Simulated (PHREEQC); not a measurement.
PHREEQC input (ion-association model, phreeqc.dat):

```
SOLUTION 1
  temp 79
  units mmol/kgw
  pH 7 charge
  S(-2) 3.6
  N(-3) 3.6
  Si 0.03
END
```

Output:

```
Initial solution 1.

-----------------------------Solution composition------------------------------

	Elements           Molality       Moles

	N(-3)             3.600e-03   3.600e-03
	S(-2)             3.600e-03   3.600e-03
	Si                3.000e-05   3.000e-05

----------------------------Description of solution----------------------------

                                       pH  =   7.196      Charge balance
                                       pe  =   4.000
    Specific Conductance (µS/cm,  79°C)  = 987
                        Density (g/cm³)  =   0.97244
                               Volume (L)  =   1.02853
                        Activity of water  =   1.000
                 Ionic strength (mol/kgw)  =   2.985e-03
                       Mass of water (kg)  =   1.000e+00
                 Total alkalinity (eq/kg)  =   3.600e-03
                       Temperature (°C)  =  79.00
                  Electrical balance (eq)  =   1.533e-14
 Percent error, 100*(Cat-|An|)/(Cat+|An|)  =   0.00
                               Iterations  =   4
                                  Total H  = 1.110306e+02
                                  Total O  = 5.550634e+01

----------------------------Distribution of species----------------------------

                                               Log       Log       Log    mole V
   Species          Molality    Activity  Molality  Activity     Gamma  cm³/mol

   OH-             4.141e-06   3.872e-06    -5.383    -5.412    -0.029     -4.57
   H+              6.770e-08   6.366e-08    -7.169    -7.196    -0.027      0.00
   H2O             5.551e+01   9.999e-01     1.744    -0.000     0.000     18.53
H(0)          3.638e-26
   H2              1.819e-26   1.820e-26   -25.740   -25.740     0.000     28.57
N(-3)         3.600e-03
   NH4+            2.985e-03   2.787e-03    -2.525    -2.555    -0.030     17.94
   NH3             6.153e-04   6.157e-04    -3.211    -3.211     0.000     24.38
O(0)          1.430e-26
   O2              7.149e-27   7.154e-27   -26.146   -26.145     0.000     33.14
S(-2)         3.600e-03
   HS-             2.980e-03   2.786e-03    -2.526    -2.555    -0.029     20.74
   H2S             6.198e-04   6.202e-04    -3.208    -3.207     0.000     37.28
   S-2             1.574e-07   1.211e-07    -6.803    -6.917    -0.114     (0)
Si            3.000e-05
   H4SiO4          2.971e-05   2.973e-05    -4.527    -4.527     0.000     49.40
   H3SiO4-         2.870e-07   2.684e-07    -6.542    -6.571    -0.029     27.43
   H2SiO4-2        4.808e-12   3.704e-12   -11.318   -11.431    -0.113     (0)

------------------------------Saturation indices-------------------------------

  Phase               SI** log IAP   log K(352 K,   1 atm)

  Chalcedony       -1.51     -4.53   -3.02  SiO2
  H2(g)           -22.61    -25.74   -3.13  H2
  H2O(g)           -0.35     -0.00    0.35  H2O
  H2S(g)           -1.82     -9.75   -7.93  H2S
  NH3(g)           -4.08     -3.21    0.87  NH3
  O2(g)           -23.04    -26.15   -3.10  O2
  Quartz           -1.22     -4.53   -3.31  SiO2
  SiO2(a)          -2.19     -4.53   -2.34  SiO2
  Sulfur           15.37     19.18    3.81  S

**For a gas, SI = log10(fugacity). Fugacity = pressure * phi / 1 atm.
  For ideal gases, phi = 1.
```

Precipitation was switched off in this run. Complexes and solids missing from the database can't appear. Away from 25 °C the constants follow the database's enthalpies or fits; those with neither stay at their 25 °C values. Rows of some solids may be left out of the saturation table. The pe isn't typed and stays at its default of 4, so the indices of metals, sulfur and redox gases mean little. Solids whose constants lack an enthalpy keep their 25 °C log K in the table.
